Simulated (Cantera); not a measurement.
A freely propagating, adiabatic, planar premixed flame of C2H6 : O2 : N2 = 1 : 2.69 : 12.9 (molar parts), unburnt at 723 K and 27000 Pa; mixture-averaged transport, grid criteria slope 0.08 and curve 0.16, no radiation.

Detailed kinetics in Cantera: GRI-Mech 3.0 (53 species, 325 reactions). Burning velocities carry a grid error of a few per cent, more on coarse grids.

x: mole fraction of selected species; z is measured from the peak of heat release.

```
z (mm)  T (K)  u (m/s)   x C2H6     x O2     x NO    x C2H    x CH2O    x C2H2
------  -----  -------  -------  -------  -------  -------  --------  --------
-3.33     723     1.59   0.0601    0.162    <1e-8    <1e-8   5.33e-7   1.00e-7
-2.22     726     1.60   0.0599    0.161    <1e-8    <1e-8   6.84e-6   1.29e-6
-1.67     734     1.63   0.0594    0.159  3.94e-8    <1e-8   3.65e-5   6.90e-6
-1.11     790     1.77   0.0572    0.153        …    <1e-8         …         …
-0.555   1121     2.58   0.0391    0.121  3.07e-6    <1e-8   0.00192  0.000663
-0.278   1462     3.46   0.0156   0.0844  7.47e-6  1.30e-7   0.00188   0.00177
0        1782     4.30  0.00113   0.0444  1.59e-5  3.39e-6  0.000729   0.00278
0.278    1941     4.70  8.94e-6   0.0197  2.96e-5  4.94e-6  0.000149   0.00115
0.555    1987     4.81        …        …        …        …         …         …
1.11     2007     4.84    <1e-8  0.00396  5.59e-5  1.93e-8   2.05e-7   2.39e-6
2.22     2020     4.86    <1e-8  0.00283  6.26e-5    <1e-8     <1e-8     <1e-8
4.44     2036     4.89    <1e-8  0.00245  6.60e-5    <1e-8     <1e-8     <1e-8
8.88     2060     4.94    <1e-8  0.00201  7.04e-5    <1e-8     <1e-8     <1e-8
```

**Question.** Some entries are withheld; supply them.

**Answer.** 
- -1.11, x NO: 3.08e-7
- -1.11, x CH2O: 0.000312
- -1.11, x C2H2: 6.22e-5
- 0.555, x C2H6: 1.97e-8
- 0.555, x O2: 0.00926
- 0.555, x NO: 4.26e-5
- 0.555, x C2H: 1.20e-6
- 0.555, x CH2O: 1.96e-5
- 0.555, x C2H2: 0.000180
